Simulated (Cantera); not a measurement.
Charge: 1 mol Si3N4, 0.17 mol CO2, 240 mol N2, at 2025 K and 0.360 Pa.

Equilibrium computed with Cantera from the NASA thermochemical tables; the gas is ideal and each condensed phase is pure. Candidate condensed phases: C, Si, SiC, SiO2, Si2N2O, Si3N4; 34 gas species. Equilibrium is a limit: real reactors are often held back by kinetics, nucleation or transport.

Base state: N2 0.987, Si 0.0115, SiO 0.000693, CO 0.000693 (mole fractions); condensed: gas only.

Task: What changes in the equilibrium state with this change: Si3N4 replaced by SiC?

Result: 
```tsv
species	before	after
N2	0.987	0.994
Si	0.0115	0.00396
CO	0.000693	0.00141
SiC2	<1e-9	0.000184
C3	<1e-9	1.41e-5
SiO	0.000693	5.66e-8
C(graphite), mol	0	0.627
```

Task: What changes in the equilibrium state with this change: 0.69 mol H2 added?

Result: 
```json
[
 {"species": "N2", "before": "0.987", "after": "0.982"},
 {"species": "Si", "before": "0.0115", "after": "0.0115"},
 {"species": "H", "before": "0", "after": "0.00554"},
 {"species": "H2", "before": "0", "after": "2.98e-5"},
 {"species": "CO", "before": "0.000693", "after": "0.000689"}
]
```
Further candidate phases: C6H6, C7H8, C8H18, H2O.
